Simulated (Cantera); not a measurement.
Predominance diagram of V at 702 °C against the partial pressures of O₂ and N₂ (log10, bar). Standard-state values (1 bar) from the NASA 1993 polynomials, evaluated with Cantera. Candidates: V(s), VN(s), VO(s), V₂O₃(s), V₂O₄(s), V₂O₅(l). Only these pure phases compete in this equilibrium. VN, VO: taken at fixed stoichiometry. Not in the tables: V₃O₅ to V₆O₁₃, V₂N.

```
log p(N₂) \ log p(O₂)
        columns: -27, -24.9, -22.8, -20.8, -18.7, -16.6, -14.5, -12.5, -10.4, -8.3, -6.2, -4.2, -2.1, 0
      1  A A B B B B B C C C C C D D
   -0.4  A B B B B B B C C C C C D D
   -1.8  A B B B B B B C C C C C D D
   -3.2  B B B B B B B C C C C C D D
   -4.7  B B B B B B B C C C C C D D
   -6.1  B B B B B B B C C C C C D D
   -7.5  B B B B B B B C C C C C D D
   -8.9  B B B B B B B C C C C C D D
  -10.3  B B B B B B B C C C C C D D
  -11.8  B B B B B B B C C C C C D D
  -13.2  B B B B B B B C C C C C D D
  -14.6  B B B B B B B C C C C C D D
    -16  B B B B B B B C C C C C D D
```

A: VN(s); B: V₂O₃(s); C: V₂O₄(s); D: V₂O₅(l).
